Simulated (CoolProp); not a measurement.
Vapour-liquid equilibrium of R125 (1) + CF3OCH3 (HFE-143m) (2) at 255 kPa; x and y are mole fractions of (1).

Values from CoolProp's multi-fluid Helmholtz-energy mixture model, Lemmon 2005 and Akasaka 2012; pair parameters Bell 2016.

```json
[
 {"x": "0.05", "bubble temperature, mixture model (K)": "___", "bubble temperature, Raoult's law (K)": "270.8", "y, mixture model": "0.106", "y, Raoult's law": "0.122"},
 {"x": "0.2", "bubble temperature, mixture model (K)": "___", "bubble temperature, Raoult's law (K)": "265.0", "y, mixture model": "0.373", "y, Raoult's law": "0.403"},
 {"x": "0.35", "bubble temperature, mixture model (K)": "___", "bubble temperature, Raoult's law (K)": "260.2", "y, mixture model": "0.572", "y, Raoult's law": "0.598"},
 {"x": "0.5", "bubble temperature, mixture model (K)": "256.7", "bubble temperature, Raoult's law (K)": "256.1", "y, mixture model": "0.721", "y, Raoult's law": "0.738"},
 {"x": "0.65", "bubble temperature, mixture model (K)": "253.0", "bubble temperature, Raoult's law (K)": "252.6", "y, mixture model": "0.832", "y, Raoult's law": "0.842"},
 {"x": "0.8", "bubble temperature, mixture model (K)": "249.7", "bubble temperature, Raoult's law (K)": "249.5", "y, mixture model": "0.916", "y, Raoult's law": "0.921"},
 {"x": "0.95", "bubble temperature, mixture model (K)": "246.8", "bubble temperature, Raoult's law (K)": "246.8", "y, mixture model": "0.981", "y, Raoult's law": "0.982"}
]
```

**Question.** What belongs in the gaps?

**Answer.** 
- 0.05, bubble temperature, mixture model (K): 271.1
- 0.2, bubble temperature, mixture model (K): 265.8
- 0.35, bubble temperature, mixture model (K): 261.0

The largest gap from Raoult's law is +0.8 K in bubble temperature, at x = 0.35. No azeotrope shows between x = 0.05 and 0.95.

Pair parameters are fitted to limited data, so mixtures are less certain than the pure fluids.
